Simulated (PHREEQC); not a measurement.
Solution (20 °C): 130 mmol/kgw CdCl2, 8.3 mmol/kgw ZnCl2 and 42 mmol/kgw NaCl. Closed to the air; pH follows from the charge balance.

The numbers come from PHREEQC with the ion-association model, phreeqc.dat.

Problem. Give the saturation index SI = log(IAP/K) of Zn(OH)2(e) (Zn(OH)2), Cd(OH)2 (Cd(OH)2), Halite (NaCl), before anything precipitates. Which could form?

Solution. Zn(OH)2(e) -3.57; Cd(OH)2 -5.35; Halite -3.98. All of them are undersaturated. (pH 5.29.)
